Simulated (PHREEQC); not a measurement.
0.16 mol of Quartz (SiO2) reacts with 1 kg of water holding 0.025 mol NaCl at 25 °C by the database's rate law, with 15 m² per mol, salt factor 35. O2 is buffered at 0.21 atm. CO2 from the air is kept out. Precipitation was switched off in this run.

Base run: PHREEQC, ion-association model, phreeqc.dat. Each further column changes one thing. The table gives dissolved Si (mol/kgw).

```json
[
 {"time (s)": "1000", "base": "1.71e-9", "surface area ten times larger": "1.71e-8", "temperature from 25 to 40 °C": "9.71e-9"},
 {"time (s)": "1580", "base": "2.70e-9", "surface area ten times larger": "2.70e-8", "temperature from 25 to 40 °C": "1.53e-8"},
 {"time (s)": "3980", "base": "6.79e-9", "surface area ten times larger": "6.79e-8", "temperature from 25 to 40 °C": "3.87e-8"},
 {"time (s)": "6310", "base": "1.08e-8", "surface area ten times larger": "1.08e-7", "temperature from 25 to 40 °C": "6.13e-8"},
 {"time (s)": "10000", "base": "1.71e-8", "surface area ten times larger": "1.70e-7", "temperature from 25 to 40 °C": "9.71e-8"},
 {"time (s)": "25100", "base": "4.28e-8", "surface area ten times larger": "4.27e-7", "temperature from 25 to 40 °C": "2.44e-7"},
 {"time (s)": "39800", "base": "6.79e-8", "surface area ten times larger": "6.77e-7", "temperature from 25 to 40 °C": "3.86e-7"},
 {"time (s)": "100000", "base": "1.71e-7", "surface area ten times larger": "1.69e-6", "temperature from 25 to 40 °C": "9.68e-7"},
 {"time (s)": "158000", "base": "2.69e-7", "surface area ten times larger": "2.66e-6", "temperature from 25 to 40 °C": "1.53e-6"},
 {"time (s)": "251000", "base": "4.27e-7", "surface area ten times larger": "4.19e-6", "temperature from 25 to 40 °C": "2.42e-6"},
 {"time (s)": "631000", "base": "1.07e-6", "surface area ten times larger": "1.02e-5", "temperature from 25 to 40 °C": "6.02e-6"},
 {"time (s)": "1000000", "base": "1.69e-6", "surface area ten times larger": "1.57e-5", "temperature from 25 to 40 °C": "9.44e-6"}
]
```

 Constants without temperature data keep their 25 °C values here.
